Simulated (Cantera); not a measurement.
## Dilute partial oxidation

An isothermal, constant-pressure homogeneous reactor starts with C2H6 : O2 : N2 = 0.0059 : 0.0028 : 1 (molar parts), equivalence ratio 7.4, at 1225 K and 81000 Pa.

Model: GRI-Mech 3.0 (53 species, 325 reactions), integrated in Cantera. GRI-Mech 3.0 stops at C3 and has no aromatics, soot or wall deposition, so with more carbon than oxygen in the feed, carbon stays in small species such as C2H2 where larger ones or solid carbon would form.

```
t (s)       x C2H6      x O2     x HCN      x OH   x CH2O      x NO     x NO2
--------  --------  --------  --------  --------  -------  --------  --------
0.000200   0.00585   0.00278    <1e-12   2.82e-9  9.36e-9    <1e-12    <1e-12
0.000632   0.00580   0.00277    <1e-12   3.20e-8  5.94e-7    <1e-12    <1e-12
0.00200    0.00527   0.00274  2.22e-11   1.16e-7  1.46e-5  1.05e-11    <1e-12
0.00632    0.00324   0.00251  2.93e-10   2.08e-7  5.07e-5  1.19e-10  1.71e-12
0.0200    0.000240   0.00115   1.10e-8   1.97e-7  2.91e-5   2.31e-9  5.94e-12
0.0632     2.60e-5  0.000314   2.50e-8   1.63e-8  5.17e-6   2.71e-9  2.70e-12
0.200      7.88e-6  0.000112   2.70e-8   2.69e-9  1.34e-6   1.99e-9  1.25e-12
0.632      2.70e-6   4.13e-5   2.73e-8  7.24e-10  3.89e-7   1.62e-9    <1e-12
2.00       9.14e-7   1.34e-5   2.74e-8  2.49e-10  1.08e-7   1.41e-9    <1e-12
6.32       3.22e-7   3.21e-6   2.74e-8  1.04e-10  2.42e-8   1.27e-9    <1e-12
20.0       1.77e-7   3.08e-7   2.74e-8  6.50e-11  2.41e-9   1.11e-9    <1e-12
```
x: mole fraction; the columns are a selection and need not sum to one.

Equilibrium at this temperature and pressure: C2H6 2.14e-8, O2 <1e-12, HCN 0.00507, OH <1e-12, CH2O 2.88e-11, NO <1e-12, NO2 <1e-12 (gas phase only).
